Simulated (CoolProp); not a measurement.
The numbers come from the reference Helmholtz-energy equation of state, Akasaka 2012 in CoolProp.

For CF3OCH3 (HFE-143m), give the phase and the cp (kJ/(kg K)) at -3.75 °C and 0.683 MPa; -12.35 °C and 0.0288 MPa; 13.25 °C and 0.0228 MPa.


- -3.75 °C and 0.683 MPa: liquid; cp 1.38
- -12.35 °C and 0.0288 MPa: gas; cp 0.854
- 13.25 °C and 0.0228 MPa: gas; cp 0.897
